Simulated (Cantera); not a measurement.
Feed: 1 mol CHF3, 0.073 mol H2, equilibrated at 1425 °C and 0.320 bar.

Method: chemical equilibrium by Gibbs-energy minimisation in Cantera with the NASA 1993 tables (ideal gas, pure condensed phases). Candidate condensed phases: C, C6H6, C7H8, C8H18; 95 gas species. Gases not in the tables: C2F6 and larger saturated fluorocarbons. The numbers say what is thermodynamically allowed, not how fast it happens.

Base state: HF 0.712, CF4 0.287, CF2 0.000548, CF3 0.000136, F 6.56e-5, CHF3 1.43e-5 (mole fractions); condensed: C(graphite).

Problem. What changes in the equilibrium state with this change: temperature from 1425 °C to 2977 °C?

Solution. 
```
species             before    after
----------------  --------  -------
HF                   0.712    0.410
F                  6.56e-5    0.399
CF2               0.000548   0.0984
CF4                  0.287  8.98e-5
C3                   <1e-9   0.0113
CF                 5.18e-8   0.0742
C                    <1e-9  0.00142
C2                   <1e-9  0.00121
C(graphite), mol     0.536    0.407
```

Problem. What changes in the equilibrium state with this change: H2 from 0.073 to 0.93 mol?

Solution. 
```csv
species,before,after
HF,0.712,0.988
CF4,0.287,0.0120
CF2,0.000548,0.000112
CF3,0.000136,1.26e-5
CHF3,1.43e-5,4.05e-6
"C(graphite), mol",0.536,0.965
```
